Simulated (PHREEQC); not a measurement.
A solution holds 0.31 mol/kgw H2SO4, 0.00027 mol/kgw ZnSO4 and 0.19 mol/kgw MgSO4, at 85 °C. Closed to the air; pH follows from the charge balance.

Equilibrium calculation in PHREEQC: ion-association model, wateq4f.dat.

Q: Give the saturation index SI = log(IAP/K) of Goslarite (ZnSO4:7H2O), Epsomite (MgSO4:7H2O), before anything precipitates. Which could form?

A: Goslarite -5.30; Epsomite -2.25. All of them are undersaturated. (pH 0.80.)

Constants without temperature data keep their 25 °C values here.

A positive SI says that a solid can form, not how fast.
